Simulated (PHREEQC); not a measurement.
PHREEQC input (ion-association model, phreeqc.dat):

```
SOLUTION 1
  temp 25
  units mol/kgw
  pH 7 charge
  F 0.4112
  N(-3) 0.1376
  Si 0.068
END
```

Output:

```
Initial solution 1.

-----------------------------Solution composition------------------------------

	Elements           Molality       Moles

	F                 4.112e-01   4.112e-01
	N(-3)             1.376e-01   1.376e-01
	Si                6.800e-02   6.800e-02

----------------------------Description of solution----------------------------

                                       pH  =   3.158      Charge balance
                                       pe  =   4.000
    Specific Conductance (µS/cm,  25°C)  = 8423
                        Density (g/cm³)  =   1.00369
                               Volume (L)  =   1.00851
                        Activity of water  =   0.996
                 Ionic strength (mol/kgw)  =   2.061e-01
                       Mass of water (kg)  =   1.000e+00
                 Total alkalinity (eq/kg)  =  -2.736e-01
                       Temperature (°C)  =  25.00
                  Electrical balance (eq)  =   3.672e-11
 Percent error, 100*(Cat-|An|)/(Cat+|An|)  =   0.00
                               Iterations  =  10
                                  Total H  = 1.115675e+02
                                  Total O  = 5.550777e+01

----------------------------Distribution of species----------------------------

                                               Log       Log       Log    mole V
   Species          Molality    Activity  Molality  Activity     Gamma  cm³/mol

   H+              8.722e-04   6.947e-04    -3.059    -3.158    -0.099      0.00
   OH-             2.061e-11   1.452e-11   -10.686   -10.838    -0.152     -3.49
   H2O             5.551e+01   9.964e-01     1.744    -0.002     0.000     18.07
F             4.112e-01
   SiF6-2          6.761e-02   1.993e-02    -1.170    -1.701    -0.531     44.17
   F-              3.222e-03   2.270e-03    -2.492    -2.644    -0.152     -0.92
   HF              2.255e-03   2.365e-03    -2.647    -2.626     0.021     12.50
   HF2-            2.763e-05   2.059e-05    -4.559    -4.686    -0.128     22.46
H(0)          6.516e-18
   H2              3.258e-18   3.416e-18   -17.487   -17.466     0.021     28.61
N(-3)         1.376e-01
   NH4+            1.376e-01   9.332e-02    -0.861    -1.030    -0.169     18.25
   NH3             7.301e-08   7.656e-08    -7.137    -7.116     0.021     24.42
O(0)          0.000e+00
   O2              0.000e+00   0.000e+00   -57.471   -57.450     0.021     30.40
Si            6.800e-02
   SiF6-2          6.761e-02   1.993e-02    -1.170    -1.701    -0.531     44.17
   H4SiO4          3.887e-04   4.076e-04    -3.410    -3.390     0.021     52.08
   H3SiO4-         1.208e-10   8.652e-11    -9.918   -10.063    -0.145     28.37
   H2SiO4-2        2.761e-20   8.472e-21   -19.559   -20.072    -0.513     (0)

------------------------------Saturation indices-------------------------------

  Phase               SI** log IAP   log K(298 K,   1 atm)

  Chalcedony        0.16     -3.39   -3.55  SiO2
  H2(g)           -14.37    -17.47   -3.10  H2
  H2O(g)           -1.50     -0.00    1.50  H2O
  NH3(g)           -8.91     -7.12    1.80  NH3
  O2(g)           -54.56    -57.45   -2.89  O2
  Quartz            0.59     -3.39   -3.98  SiO2
  SiO2(a)          -0.67     -3.39   -2.71  SiO2

**For a gas, SI = log10(fugacity). Fugacity = pressure * phi / 1 atm.
  For ideal gases, phi = 1.
```

No solid was allowed to form. Saturation is exceeded, for instance for Quartz (slow to form), Chalcedony (slow to form); the values hold only as long as no solid forms. Species that the database lacks are ignored. SiF6-2 is the database's only silicon fluoride. Rows of some solids may be left out of the saturation table. The pe isn't typed and stays at its default of 4, so the indices of metals, sulfur and redox gases mean little. The printed conductance leaves out ions that have no diffusion coefficient in the database.
